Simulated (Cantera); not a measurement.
What does this Cantera script print?

```python
import numpy as np
import cantera as ct

gas_names = """
    H HO2 H2 H2O H2O2 O OH O2 O3 Si SiH SiH2 SiH3 SiH4 SiO SiO2 Si2 Si3
""".split()
cond_names = """
    H2O(s) H2O(L) Si(cr) Si(L) SiO2(Lqz) SiO2(hqz) SiO2(L)
""".split()


def load(file, names, dense=False):
    # The tables refer to 1 bar. Condensed volumes are neglected.
    table = {s.name: s for s in ct.Species.list_from_file(file)}
    out = []
    for n in names:
        d = dict(table[n].input_data)
        d["thermo"] = dict(d["thermo"], **{"reference-pressure": 1e5})
        if dense:
            d["equation-of-state"] = {"model": "constant-volume", "density": "1e6 g/cm^3"}
        out.append(ct.Species.from_dict(d))
    return out


gas = ct.Solution(thermo="ideal-gas", species=load("nasa_gas.yaml", gas_names))
cond = {s.name: ct.Solution(thermo="fixed-stoichiometry", species=[s], name=s.name)
        for s in load("nasa_condensed.yaml", cond_names, dense=True)}
atoms = {
    'Si': {'Si': 1},
    'O2': {'O': 2},
    'H2': {'H': 2},
}
top_T = {}  # K; cautious upper limits of use, not melting points


def equilibrate(T, P, feed):
    n = {}
    for name, mol in feed.items():
        for a, k in atoms[name].items():
            n[a] = n.get(a, 0.0) + k * mol
    gas.TPX = T, P, n
    mass = sum(n.values()) * gas.mean_molecular_weight
    gas.equilibrate("TP")
    valid = [c for c in cond.values() if c.min_temp <= T <= top_T.get(c.name, c.max_temp)]
    mix = ct.Mixture([(gas, mass / gas.mean_molecular_weight)] + [(c, 0.0) for c in valid])
    mix.T, mix.P = T, P
    mix.equilibrate("TP", solver="vcs", rtol=1e-11, max_steps=5000)
    return mix


results = []
feed = {'Si': 1, 'O2': 0.0026, 'H2': 4.4}  # mol
for P in [0.1, 0.5, 2.5, 13, 63, 320, 1600, 7900, 40000, 200000, 1000000]:
    for T in [900, 1000, 1100, 1200, 1300, 1400, 1500, 1600, 1700, 1800, 1900, 2000, 2100, 2200]:
        mix = equilibrate(T, P, feed)
        results.append((T, P, feed, dict(zip(mix.species_names, mix.species_moles))))

for T, P, feed, n in results:
    print(f"{T:7g} {P:10.4g}  " + (" + ".join(c for c in cond_names if n.get(c, 0) > 1e-12) or "gas only"))
```

It prints:

```
    900        0.1  Si(cr) + SiO2(hqz)
   1000        0.1  Si(cr) + SiO2(hqz)
   1100        0.1  Si(cr)
   1200        0.1  Si(cr)
   1300        0.1  Si(cr)
   1400        0.1  Si(cr)
   1500        0.1  Si(cr)
   1600        0.1  Si(cr)
   1700        0.1  gas only
   1800        0.1  gas only
   1900        0.1  gas only
   2000        0.1  gas only
   2100        0.1  gas only
   2200        0.1  gas only
    900        0.5  Si(cr) + SiO2(hqz)
   1000        0.5  Si(cr) + SiO2(hqz)
   1100        0.5  Si(cr)
   1200        0.5  Si(cr)
   1300        0.5  Si(cr)
   1400        0.5  Si(cr)
   1500        0.5  Si(cr)
   1600        0.5  Si(cr)
   1700        0.5  Si(L)
   1800        0.5  gas only
   1900        0.5  gas only
   2000        0.5  gas only
   2100        0.5  gas only
   2200        0.5  gas only
    900        2.5  Si(cr) + SiO2(hqz)
   1000        2.5  Si(cr) + SiO2(hqz)
   1100        2.5  Si(cr) + SiO2(hqz)
   1200        2.5  Si(cr)
   1300        2.5  Si(cr)
   1400        2.5  Si(cr)
   1500        2.5  Si(cr)
   1600        2.5  Si(cr)
   1700        2.5  Si(L)
   1800        2.5  Si(L)
   1900        2.5  gas only
   2000        2.5  gas only
   2100        2.5  gas only
   2200        2.5  gas only
    900         13  Si(cr) + SiO2(hqz)
   1000         13  Si(cr) + SiO2(hqz)
   1100         13  Si(cr) + SiO2(hqz)
   1200         13  Si(cr)
   1300         13  Si(cr)
   1400         13  Si(cr)
   1500         13  Si(cr)
   1600         13  Si(cr)
   1700         13  Si(L)
   1800         13  Si(L)
   1900         13  Si(L)
   2000         13  gas only
   2100         13  gas only
   2200         13  gas only
    900         63  Si(cr) + SiO2(hqz)
   1000         63  Si(cr) + SiO2(hqz)
   1100         63  Si(cr) + SiO2(hqz)
   1200         63  Si(cr) + SiO2(hqz)
   1300         63  Si(cr)
   1400         63  Si(cr)
   1500         63  Si(cr)
   1600         63  Si(cr)
   1700         63  Si(L)
   1800         63  Si(L)
   1900         63  Si(L)
   2000         63  Si(L)
   2100         63  gas only
   2200         63  gas only
    900        320  Si(cr) + SiO2(hqz)
   1000        320  Si(cr) + SiO2(hqz)
   1100        320  Si(cr) + SiO2(hqz)
   1200        320  Si(cr) + SiO2(hqz)
   1300        320  Si(cr)
   1400        320  Si(cr)
   1500        320  Si(cr)
   1600        320  Si(cr)
   1700        320  Si(L)
   1800        320  Si(L)
   1900        320  Si(L)
   2000        320  Si(L)
   2100        320  Si(L)
   2200        320  Si(L)
    900       1600  Si(cr) + SiO2(hqz)
   1000       1600  Si(cr) + SiO2(hqz)
   1100       1600  Si(cr) + SiO2(hqz)
   1200       1600  Si(cr) + SiO2(hqz)
   1300       1600  Si(cr) + SiO2(hqz)
   1400       1600  Si(cr)
   1500       1600  Si(cr)
   1600       1600  Si(cr)
   1700       1600  Si(L)
   1800       1600  Si(L)
   1900       1600  Si(L)
   2000       1600  Si(L)
   2100       1600  Si(L)
   2200       1600  Si(L)
    900       7900  Si(cr) + SiO2(hqz)
   1000       7900  Si(cr) + SiO2(hqz)
   1100       7900  Si(cr) + SiO2(hqz)
   1200       7900  Si(cr) + SiO2(hqz)
   1300       7900  Si(cr) + SiO2(hqz)
   1400       7900  Si(cr) + SiO2(hqz)
   1500       7900  Si(cr)
   1600       7900  Si(cr)
   1700       7900  Si(L)
   1800       7900  Si(L)
   1900       7900  Si(L)
   2000       7900  Si(L)
   2100       7900  Si(L)
   2200       7900  Si(L)
    900      4e+04  Si(cr) + SiO2(hqz)
   1000      4e+04  Si(cr) + SiO2(hqz)
   1100      4e+04  Si(cr) + SiO2(hqz)
   1200      4e+04  Si(cr) + SiO2(hqz)
   1300      4e+04  Si(cr) + SiO2(hqz)
   1400      4e+04  Si(cr) + SiO2(hqz)
   1500      4e+04  Si(cr)
   1600      4e+04  Si(cr)
   1700      4e+04  Si(L)
   1800      4e+04  Si(L)
   1900      4e+04  Si(L)
   2000      4e+04  Si(L)
   2100      4e+04  Si(L)
   2200      4e+04  Si(L)
    900      2e+05  Si(cr) + SiO2(hqz)
   1000      2e+05  Si(cr) + SiO2(hqz)
   1100      2e+05  Si(cr) + SiO2(hqz)
   1200      2e+05  Si(cr) + SiO2(hqz)
   1300      2e+05  Si(cr) + SiO2(hqz)
   1400      2e+05  Si(cr) + SiO2(hqz)
   1500      2e+05  Si(cr) + SiO2(hqz)
   1600      2e+05  Si(cr)
   1700      2e+05  Si(L)
   1800      2e+05  Si(L)
   1900      2e+05  Si(L)
   2000      2e+05  Si(L)
   2100      2e+05  Si(L)
   2200      2e+05  Si(L)
    900      1e+06  Si(cr) + SiO2(hqz)
   1000      1e+06  Si(cr) + SiO2(hqz)
   1100      1e+06  Si(cr) + SiO2(hqz)
   1200      1e+06  Si(cr) + SiO2(hqz)
   1300      1e+06  Si(cr) + SiO2(hqz)
   1400      1e+06  Si(cr) + SiO2(hqz)
   1500      1e+06  Si(cr) + SiO2(hqz)
   1600      1e+06  Si(cr) + SiO2(hqz)
   1700      1e+06  Si(L)
   1800      1e+06  Si(L)
   1900      1e+06  Si(L)
   2000      1e+06  Si(L)
   2100      1e+06  Si(L)
   2200      1e+06  Si(L)
```

These are equilibrium values from Cantera (NASA tables, ideal gas, pure condensed phases), not measurements of a reactor. Mutual solubility and eutectic melting of coexisting phases are not modelled. The tables hold silica as quartz up to 1696 K and as liquid above; real silica turns to tridymite and cristobalite and melts near 1996 K.
